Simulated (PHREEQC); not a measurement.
PHREEQC input (ion-association model, phreeqc.dat):

```
SOLUTION 1
  temp 25
  units mol/kgw
  pH 7 charge
  S(6) 0.011
  Cu(2) 0.011
  Cl 0.0121
  Na 0.0044
END
```

Output (species under 1e-12 mol/kgw left out):

```
Initial solution 1.

-----------------------------Solution composition------------------------------

	Elements           Molality       Moles

	Cl                1.210e-02   1.210e-02
	Cu(2)             1.100e-02   1.100e-02
	Na                4.400e-03   4.400e-03
	S(6)              1.100e-02   1.100e-02

----------------------------Description of solution----------------------------

                                       pH  =   2.297      Charge balance
                                       pe  =   4.000
    Specific Conductance (µS/cm,  25°C)  = 4375
                        Density (g/cm³)  =   0.99912
                               Volume (L)  =   1.00317
                        Activity of water  =   0.999
                 Ionic strength (mol/kgw)  =   4.145e-02
                       Mass of water (kg)  =   1.000e+00
                 Total alkalinity (eq/kg)  =  -7.700e-03
                       Temperature (°C)  =  25.00
                  Electrical balance (eq)  =   3.563e-15
 Percent error, 100*(Cat-|An|)/(Cat+|An|)  =   0.00
                               Iterations  =   9
                                  Total H  = 1.110201e+02
                                  Total O  = 5.555022e+01

----------------------------Distribution of species----------------------------

                                               Log       Log       Log    mole V
   Species          Molality    Activity  Molality  Activity     Gamma  cm³/mol

   H+              5.852e-03   5.041e-03    -2.233    -2.297    -0.065      0.00
   OH-             2.435e-12   2.006e-12   -11.613   -11.698    -0.084     -3.90
   H2O             5.551e+01   9.993e-01     1.744    -0.000     0.000     18.07
Cl            1.210e-02
   Cl-             1.197e-02   9.887e-03    -1.922    -2.005    -0.083     18.24
   CuCl+           1.336e-04   1.107e-04    -3.874    -3.956    -0.082      0.81
   CuCl2           5.820e-07   5.875e-07    -6.235    -6.231     0.004     31.02
   CuCl3-          2.489e-11   2.061e-11   -10.604   -10.686    -0.082     (0)
Cu(2)         1.100e-02
   Cu+2            8.228e-03   4.158e-03    -2.085    -2.381    -0.296    -26.16
   CuSO4           2.637e-03   2.663e-03    -2.579    -2.575     0.004     13.09
   CuCl+           1.336e-04   1.107e-04    -3.874    -3.956    -0.082      0.81
   CuCl2           5.820e-07   5.875e-07    -6.235    -6.231     0.004     31.02
   CuOH+           9.954e-09   8.243e-09    -8.002    -8.084    -0.082     (0)
   Cu2(OH)2+2      6.208e-11   2.973e-11   -10.207   -10.527    -0.320     (0)
   CuCl3-          2.489e-11   2.061e-11   -10.604   -10.686    -0.082     (0)
   Cu(OH)2         3.382e-12   3.414e-12   -11.471   -11.467     0.004     (0)
Na            4.400e-03
   Na+             4.332e-03   3.619e-03    -2.363    -2.441    -0.078     -1.24
   NaSO4-          6.780e-05   5.688e-05    -4.169    -4.245    -0.076     15.26
S(6)          1.100e-02
   SO4-2           6.447e-03   3.136e-03    -2.191    -2.504    -0.313     15.16
   CuSO4           2.637e-03   2.663e-03    -2.579    -2.575     0.004     13.09
   HSO4-           1.848e-03   1.537e-03    -2.733    -2.813    -0.080     40.44
   NaSO4-          6.780e-05   5.688e-05    -4.169    -4.245    -0.076     15.26

------------------------------Saturation indices-------------------------------

  Phase               SI** log IAP   log K(298 K,   1 atm)

  H2(g)           -12.64    -15.74   -3.10  H2
  H2O(g)           -1.50     -0.00    1.50  H2O
  Halite           -6.02     -4.45    1.57  NaCl
  O2(g)           -58.00    -60.89   -2.89  O2

**For a gas, SI = log10(fugacity). Fugacity = pressure * phi / 1 atm.
  For ideal gases, phi = 1.
```

This is a speciation only: nothing precipitates in the calculation. Rows of some solids may be left out of the saturation table. The pe isn't typed and stays at its default of 4, so the indices of metals, sulfur and redox gases mean little.
